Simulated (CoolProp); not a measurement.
A single-stage vapour-compression cycle with the fluid: evaporating at 293.15 K (dew point), condensing at 348.15 K (bubble point), superheat 8 K, subcooling 8 K, compressor efficiency 0.8, no pressure losses. The same conditions are run with several fluids, on thermodynamics alone (safety and materials aside).

Values from CoolProp's reference Helmholtz-energy equation of state of each fluid (n-hexane: Thol 2019; fluoroethane (R161): Wu 2012; R1234ze(E): Thol 2016; isopentane: Lemmon 2006; R236EA: Rui 2013; R1233zd(E): Akasaka 2022).

### Question
Rank n-hexane, fluoroethane (R161), R1234ze(E), isopentane, R236EA, R1233zd(E) by cooling COP, highest first.

### Answer
n-hexane (3.60), R1233zd(E) (3.56), isopentane (3.52), R236EA (3.31), fluoroethane (R161) (3.21), R1234ze(E) (3.16)

```
fluid                pressure ratio  discharge temperature (K)  refrigerating effect (kJ/kg)  volumetric capacity (kJ/m³)
-------------------  --------------  -------------------------  ----------------------------  ---------------------------
n-hexane                       7.61                      348.2                           272                          153
fluoroethane (R161)            3.69                      379.7                           246                         4380
R1234ze(E)                     4.21                      358.4                           110                         2380
isopentane                     5.28                      348.2                           251                          573
R236EA                         5.15                      348.7                           104                         1160
R1233zd(E)                     5.35                      358.1                           142                          837
```

The compression ends wet for: n-hexane; isopentane.
